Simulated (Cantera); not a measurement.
Charge: 1 mol TEOS, 1.2 mol CO2, 0.51 mol H2, 3.7 mol O3.

Equilibrium computed with Cantera from the NASA thermochemical tables; the gas is ideal and each condensed phase is pure. Candidate condensed phases: C, C6H6, C7H8, C8H18, H2O, Si, SiC, SiO2; 123 gas species. The feed counts by its element totals alone. The tables hold silica as quartz up to 1696 K and as liquid above; real silica turns to tridymite and cristobalite and melts near 1996 K. Kinetics and transport are ignored.

Stable condensed phases, one row left out:

```
T in °C \ P in Pa
              5     13     36     98    260    710   1900   5100  14000  37000 100000
   1602       A      A      B      B      B      B      B      B      B      B      B
   1502       B      B      B      B      B      B      B      B      B      B      B
   1402       B      B      B      B      B      B      B      B      B      B      B
   1302       B      B      B      B      B      B      B      B      B      B      B
   1202       B      B      B      B      B      B      B      B      B      B      B
   1102       B      B      B      B      B      B      B      B      B      B      B
   1002       B      B      B      B      B      B      B      B      B      B      B
    902       B      B      B      B      B      B      B      B      B      B      B
    802       B      B      B      B      B      B      B      B      B      B      B
    702       B      B      B      B      B      B      B      B      B      B      B
    602       B      B      B      B      B      B      B      B      B      C      C
    402       B      B      B      C      C      C      C      C      C      C      C
    302       C      C      C      C      C      C      C      C      C      C      C
```

A: gas only; B: SiO2; C: C + SiO2.

Question: Give the row for 502 °C.

Answer: 5: SiO2; 13: SiO2; 36: SiO2; 98: SiO2; 260: SiO2; 710: SiO2; 1900: SiO2; 5100: C + SiO2; 14000: C + SiO2; 37000: C + SiO2; 100000: C + SiO2.
